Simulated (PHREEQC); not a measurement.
PHREEQC input (ion-association model, wateq4f.dat):

```
SOLUTION_MASTER_SPECIES
  Tma  Tma+  0  Tma  74.145  # tetramethylammonium, taken as a free cation
SOLUTION_SPECIES
  Tma+ = Tma+
    -log_k 0
    -gamma 4.0 0
SOLUTION 1
  temp 70
  units mol/kgw
  pH 7 charge
  S(6) 0.0067
  Zn 0.0067
  F 0.23
  Tma 0.23
END
```

Output (species under 1e-08 mol/kgw left out):

```
Initial solution 1.

-----------------------------Solution composition------------------------------

	Elements           Molality       Moles

	F                 2.300e-01   2.300e-01
	S(6)              6.700e-03   6.700e-03
	Tma               2.300e-01   2.300e-01
	Zn                6.700e-03   6.700e-03

----------------------------Description of solution----------------------------

                                       pH  =   6.841      Charge balance
                                       pe  =   4.000
                        Activity of water  =   0.992
                 Ionic strength (mol/kgw)  =   2.480e-01
                       Mass of water (kg)  =   1.000e+00
                 Total alkalinity (eq/kg)  =  -5.556e-13
                       Temperature (°C)  =  70.00
                  Electrical balance (eq)  =  -6.528e-12
 Percent error, 100*(Cat-|An|)/(Cat+|An|)  =  -0.00
                               Iterations  =   4
                                  Total H  = 1.110127e+02
                                  Total O  = 5.553317e+01

----------------------------Distribution of species----------------------------

                                               Log       Log       Log    mole V
   Species          Molality    Activity  Molality  Activity     Gamma  cm³/mol

   OH-             1.587e-06   1.060e-06    -5.799    -5.975    -0.175     (0)
   H+              1.862e-07   1.443e-07    -6.730    -6.841    -0.111      0.00
   H2O             5.551e+01   9.920e-01     1.744    -0.003     0.000     18.43
F             2.300e-01
   F-              2.262e-01   1.511e-01    -0.646    -0.821    -0.175     (0)
   ZnF+            3.568e-03   2.561e-03    -2.448    -2.592    -0.144     (0)
   HF2-            7.768e-05   5.189e-05    -4.110    -4.285    -0.175     (0)
   HF              7.413e-05   7.848e-05    -4.130    -4.105     0.025     (0)
S(6)          6.700e-03
   SO4-2           6.337e-03   1.538e-03    -2.198    -2.813    -0.615     (0)
   ZnSO4           3.378e-04   3.576e-04    -3.471    -3.447     0.025     (0)
   Zn(SO4)2-2      1.246e-05   3.309e-06    -4.904    -5.480    -0.576     (0)
   HSO4-           9.606e-08   6.669e-08    -7.017    -7.176    -0.158     (0)
Tma           2.300e-01
   Tma+            2.300e-01   1.568e-01    -0.638    -0.805    -0.166     (0)
Zn            6.700e-03
   ZnF+            3.568e-03   2.561e-03    -2.448    -2.592    -0.144     (0)
   Zn+2            2.632e-03   7.341e-04    -2.580    -3.134    -0.554     (0)
   ZnSO4           3.378e-04   3.576e-04    -3.471    -3.447     0.025     (0)
   ZnOH+           1.497e-04   1.074e-04    -3.825    -3.969    -0.144     (0)
   Zn(SO4)2-2      1.246e-05   3.309e-06    -4.904    -5.480    -0.576     (0)
   Zn(OH)2         4.128e-07   4.370e-07    -6.384    -6.360     0.025     (0)

------------------------------Saturation indices-------------------------------

  Phase               SI** log IAP   log K(343 K,   1 atm)

  Bianchite        -4.19     -5.97   -1.78  ZnSO4:6H2O
  Goslarite        -4.33     -5.97   -1.64  ZnSO4:7H2O
  H2(g)           -21.68    -25.00   -3.32  H2
  H2O(g)           -0.50     -0.00    0.50  H2O
  O2(g)           -26.68    -29.77   -3.09  O2
  Zincite(c)        1.51     10.54    9.04  ZnO
  Zincosite        -7.11     -5.95    1.16  ZnSO4
  Zn(OH)2-a        -1.91     10.54   12.45  Zn(OH)2
  Zn(OH)2-b        -1.21     10.54   11.75  Zn(OH)2
  Zn(OH)2-c        -1.66     10.54   12.20  Zn(OH)2
  Zn(OH)2-e        -0.96     10.54   11.50  Zn(OH)2
  Zn(OH)2-g        -1.17     10.54   11.71  Zn(OH)2
  Zn2(OH)2SO4      -2.91      4.59    7.50  Zn2(OH)2SO4
  Zn3O(SO4)2      -14.41     -1.35   13.06  ZnO:2ZnSO4
  Zn4(OH)6SO4      -2.73     25.67   28.40  Zn4(OH)6SO4
  ZnF2             -2.00     -4.78   -2.78  ZnF2
  ZnMetal         -33.36    -11.13   22.22  Zn
  ZnO(a)           -0.77     10.54   11.31  ZnO
  ZnSO4:H2O        -4.36     -5.95   -1.59  ZnSO4:H2O

**For a gas, SI = log10(fugacity). Fugacity = pressure * phi / 1 atm.
  For ideal gases, phi = 1.
```

This is a speciation only: nothing precipitates in the calculation. Examples of supersaturated solids here: Zincite(c) (slow to form). Others may be too. (CH3)4N+ isn't in the database: it is added as a free cation with an ion size of 4 Å. Away from 25 °C the constants follow the database's enthalpies or fits; those with neither stay at their 25 °C values. Rows of some solids may be left out of the saturation table. The pe isn't typed and stays at its default of 4, so the indices of metals, sulfur and redox gases mean little. Solids whose constants lack an enthalpy keep their 25 °C log K in the table.
